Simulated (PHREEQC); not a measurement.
Dissolve 0.11 mol HF, 0.022 mol (CH3)4NF, 1.2e-06 mol H4SiO4 and 8.7e-05 mol H3PO4 per kg of water at 20 °C. Closed to the air; pH follows from the charge balance.

The numbers come from PHREEQC with the ion-association model, wateq4f.dat.

| Item | Result |
|---|---|
| pH | 2.52 |
| ionic strength | 0.0254 mol/kgw |
| total alkalinity | -110 meq/kg |

```
species   molality  activity   log γ
--------  --------  --------  ------
HF          0.0704    0.0708   0.003
(CH3)4N+    0.0220    0.0189  -0.067
F-          0.0201    0.0172  -0.068
H2F2        0.0155    0.0156   0.003
HF2-       0.00524   0.00448  -0.068
H+         0.00341   0.00300  -0.055
H2PO4-     6.41e-5   5.54e-5  -0.063
H3PO4      2.29e-5   2.31e-5   0.003
SiF6-2     1.20e-6   6.66e-7  -0.256
HPO4-2     2.01e-9   1.11e-9  -0.256
```

No solid was allowed to form. Species that the database lacks are ignored. (CH3)4N+ isn't in the database: it is added as a free cation with an ion size of 4 Å. wateq4f.dat counts part of the HF as a dimer, H2F2, which phreeqc.dat doesn't know; its constant is uncertain. H3PO4, which wateq4f.dat lacks, is added to it with the constant of phreeqc.dat. SiF6-2 is the database's only silicon fluoride.
